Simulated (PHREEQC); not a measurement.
Synthetic water in mmol/kgw, 20 °C, pH 2.34, pe 10.9:

```
constituent  mmol/kgw
-----------  --------
Na               59.1
K                5.73
Ca               5.82
Mg                6.5
Cl               18.4
S(6)             41.8
Al              0.143
Ba               0.02
N(5)            0.576
```

Cl is adjusted to close the charge balance.
Valence states are taken as typed.

All values are PHREEQC results (ion-association model, phreeqc.dat), not measurements.

| quantity | before | after |
|---|---|---|
| ionic strength (mol/kgw) | 0.117 | 0.316 |
| Na+ (mol/kgw) | 0.0564 | 0.162 |
| SO4-2 (mol/kgw) | 0.0282 | 0.0778 |
| K+ (mol/kgw) | 0.00539 | 0.0154 |
| HSO4- (mol/kgw) | 0.00518 | 0.0105 |
| Mg+2 (mol/kgw) | 0.00363 | 0.00901 |
| SI of Gypsum (CaSO4:2H2O) | -0.30 | +0.28 |
| SI of Barite (BaSO4) | +2.30 | +2.84 |

**Question.** Name the change that produced these shifts.
A. Ca from 5.82 to 17.5 mmol/kgw
B. all concentrations times 3 at the same typed pH
C. Al from 0.143 to 0.286 mmol/kgw
D. temperature from 20 to 80 °C at the same typed pH

**Answer.** B, all concentrations times 3 at the same typed pH

This is a speciation only: nothing precipitates in the calculation. Some of these states are supersaturated (in Barite, Gypsum, for instance).
